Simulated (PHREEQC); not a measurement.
PHREEQC input (ion-association model, wateq4f.dat):

```
SOLUTION 1
  temp 25
  units mmol/kgw
  pH 7 charge
  S(6) 3.042
  Cu(2) 3
  N(5) 94
  Mn(2) 47
  Na 0.084
END
```

Output (species under 1e-12 mol/kgw left out):

```
Initial solution 1.

-----------------------------Solution composition------------------------------

	Elements           Molality       Moles

	Cu(2)             3.000e-03   3.000e-03
	Mn(2)             4.700e-02   4.700e-02
	N(5)              9.400e-02   9.400e-02
	Na                8.400e-05   8.400e-05
	S(6)              3.042e-03   3.042e-03

----------------------------Description of solution----------------------------

                                       pH  =   5.163      Charge balance
                                       pe  =   4.000
                        Activity of water  =   0.998
                 Ionic strength (mol/kgw)  =   1.462e-01
                       Mass of water (kg)  =   1.000e+00
                 Total alkalinity (eq/kg)  =   2.426e-13
                       Temperature (°C)  =  25.00
                  Electrical balance (eq)  =   4.026e-13
 Percent error, 100*(Cat-|An|)/(Cat+|An|)  =   0.00
                               Iterations  =   9
                                  Total H  = 1.110125e+02
                                  Total O  = 5.580039e+01

----------------------------Distribution of species----------------------------

                                               Log       Log       Log    mole V
   Species          Molality    Activity  Molality  Activity     Gamma  cm³/mol

   H+              8.479e-06   6.867e-06    -5.072    -5.163    -0.092      0.00
   OH-             1.986e-09   1.454e-09    -8.702    -8.837    -0.135     (0)
   H2O             5.551e+01   9.975e-01     1.744    -0.001     0.000     18.07
Cu(2)         3.000e-03
   Cu+2            2.889e-03   1.037e-03    -2.539    -2.984    -0.445     (0)
   CuSO4           1.028e-04   1.063e-04    -3.988    -3.973     0.015     (0)
   Cu2(OH)2+2      2.964e-06   9.932e-07    -5.528    -6.003    -0.475     (0)
   CuOH+           2.031e-06   1.507e-06    -5.692    -5.822    -0.130     (0)
   Cu(OH)2         4.421e-07   4.572e-07    -6.355    -6.340     0.015     (0)
Mn(2)         4.700e-02
   Mn+2            4.531e-02   1.627e-02    -1.344    -1.789    -0.445     (0)
   MnSO4           1.405e-03   1.453e-03    -2.852    -2.838     0.015     (0)
   Mn(NO3)2        2.847e-04   2.945e-04    -3.546    -3.531     0.015     (0)
   MnOH+           8.003e-08   6.074e-08    -7.097    -7.217    -0.120     (0)
N(5)          9.400e-02
   NO3-            9.343e-02   6.743e-02    -1.030    -1.171    -0.142     (0)
   Mn(NO3)2        2.847e-04   2.945e-04    -3.546    -3.531     0.015     (0)
Na            8.400e-05
   Na+             8.379e-05   6.373e-05    -4.077    -4.196    -0.119     (0)
   NaSO4-          2.096e-07   1.604e-07    -6.679    -6.795    -0.116     (0)
S(6)          3.042e-03
   SO4-2           1.534e-03   5.021e-04    -2.814    -3.299    -0.485     (0)
   MnSO4           1.405e-03   1.453e-03    -2.852    -2.838     0.015     (0)
   CuSO4           1.028e-04   1.063e-04    -3.988    -3.973     0.015     (0)
   HSO4-           4.467e-07   3.353e-07    -6.350    -6.475    -0.125     (0)
   NaSO4-          2.096e-07   1.604e-07    -6.679    -6.795    -0.116     (0)

------------------------------Saturation indices-------------------------------

  Phase               SI** log IAP   log K(298 K,   1 atm)

  Antlerite         0.11      8.40    8.29  Cu3(OH)4SO4
  Birnessite      -16.74     26.86   43.60  MnO2
  Brochantite       0.40     15.74   15.34  Cu4(OH)6SO4
  Chalcanthite     -3.65     -6.29   -2.64  CuSO4:5H2O
  Cu(OH)2          -1.30      7.34    8.64  Cu(OH)2
  Cu2(OH)3NO3      -0.89      8.35    9.24  Cu2(OH)3NO3
  CuOCuSO4        -10.47      1.06   11.53  CuO:CuSO4
  CuSO4            -9.29     -6.28    3.01  CuSO4
  H2(g)           -18.33    -21.48   -3.15  H2
  H2O(g)           -1.51     -0.00    1.51  H2O
  Hausmannite     -17.09     43.94   61.03  Mn3O4
  Langite          -1.05     15.74   16.79  Cu4(OH)6SO4:H2O
  Manganite        -7.64     17.70   25.34  MnOOH
  Mirabilite      -10.59    -11.70   -1.11  Na2SO4:10H2O
  MnSO4            -7.76     -5.09    2.67  MnSO4
  Nsutite         -15.70     26.86   42.56  MnO2
  O2(g)           -46.54    -49.43   -2.89  O2
  Pyrochroite      -6.66      8.54   15.20  Mn(OH)2
  Pyrolusite      -14.52     26.86   41.38  MnO2
  Tenorite         -0.28      7.34    7.62  CuO
  Thenardite      -11.51    -11.69   -0.18  Na2SO4

**For a gas, SI = log10(fugacity). Fugacity = pressure * phi / 1 atm.
  For ideal gases, phi = 1.
```

No solid was allowed to form. Saturation is exceeded, for instance for Brochantite, Antlerite; the values hold only as long as no solid forms. Rows of some solids may be left out of the saturation table. The pe isn't typed and stays at its default of 4, so the indices of metals, sulfur and redox gases mean little.
